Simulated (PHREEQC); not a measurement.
Solution A (0.03 mol/kgw MgCl2, 0.0028 mol/kgw MgSO4 and 0.0086 mol/kgw LiCl) is mixed with solution B (0.011 mol NaHCO3, 0.01 mol KOH and 0.00011 mol KCl per kg of water) at 80 °C; shares are by mass of water, 1 kg in all. O2 is buffered at 0.21 atm. The system is closed to CO2. Only these solids could form: Brucite, Nesquehonite, Halite, Mirabilite, Epsomite, Nahcolite, Natron.

Equilibrium calculation in PHREEQC: ion-association model, wateq4f.dat.

| share of solution B | pH | Brucite (mol) | Mg in solution (mol/kgw) | Mg+2 (mol/kgw) | MgSO4 (mol/kgw) | HCO3- (mol/kgw) | CO3-2 (mol/kgw) | NaCO3- (mol/kgw) |
|---|---|---|---|---|---|---|---|---|
| 0 | 5.78 | 0 | 0.0328 | 0.0307 | 0.00206 | 0 | 0 | 0 |
| 0.1 | 7.87 | 0.000338 | ? | 0.0269 | 0.00182 | ? | 9.94e-6 | 7.50e-7 |
| 0.2 | 7.90 | 0.000809 | 0.0254 | 0.0232 | 0.00158 | 0.00169 | 2.09e-5 | 3.27e-6 |
| 0.3 | 7.93 | 0.00128 | 0.0217 | 0.0195 | 0.00134 | 0.00259 | 3.32e-5 | 8.12e-6 |
| 0.4 | 7.96 | 0.00176 | 0.0179 | 0.0159 | 0.00111 | 0.00353 | 4.76e-5 | 1.62e-5 |
| 0.5 | 8.01 | 0.00223 | 0.0142 | 0.0123 | 0.000869 | 0.00451 | 6.51e-5 | 2.91e-5 |
| 0.6 | 8.07 | 0.00271 | ? | 0.00884 | 0.000633 | 0.00556 | 8.85e-5 | 5.01e-5 |
| 0.7 | ? | 0.00318 | ? | 0.00545 | 0.000398 | 0.00668 | 0.000125 | ? |
| 0.8 | 8.34 | 0.00363 | ? | 0.00223 | 0.000167 | 0.00786 | 0.000209 | 0.000180 |
| 0.9 | 9.12 | 0.00316 | 0.000122 | 5.72e-5 | 3.34e-6 | 0.00755 | 0.00117 | 0.00109 |
| 1 | 9.97 | 0 | 0 | 0 | 0 | 0.00367 | 0.00405 | 0.00327 |

Task: Fill in the missing entries.

Result: 
- 0.1, Mg in solution (mol/kgw): 0.0292
- 0.1, HCO3- (mol/kgw): 0.000828
- 0.6, Mg in solution (mol/kgw): 0.0104
- 0.7, pH: 8.16
- 0.7, Mg in solution (mol/kgw): 0.00666
- 0.7, NaCO3- (mol/kgw): 8.79e-5
- 0.8, Mg in solution (mol/kgw): 0.00293

Constants without temperature data keep their 25 °C values here.
